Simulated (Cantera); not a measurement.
A closed system holds: 1 mol SiC, 0.2 mol CO₂, 2 mol N₂, equilibrated at 1800 K and 1.33 mbar.

These are equilibrium values from Cantera (NASA tables, ideal gas, pure condensed phases), not measurements of a reactor. Equilibrium is a limit: real reactors are often held back by kinetics, nucleation or transport.

```csv
species,before,after
N₂,0.833,0.847
CO,0.125,0.141
SiO,0.0414,0.0120
Si,0.000443,5.44e-6
"SiC(s), mol",0.899,0.876
"Si₂N₂O(s), mol",0,0.0483
```
Gas species are given as mole fractions.

### Question
What was changed between the two runs?
(A) pressure from 1.33 mbar to 55.0 mbar
(B) SiC replaced by Si
(C) temperature from 1800 K to 1498.15 K
(D) temperature from 1800 K to 1473 K

### Answer
A, pressure from 1.33 mbar to 55.0 mbar. Mutual solubility and eutectic melting of coexisting phases are not modelled
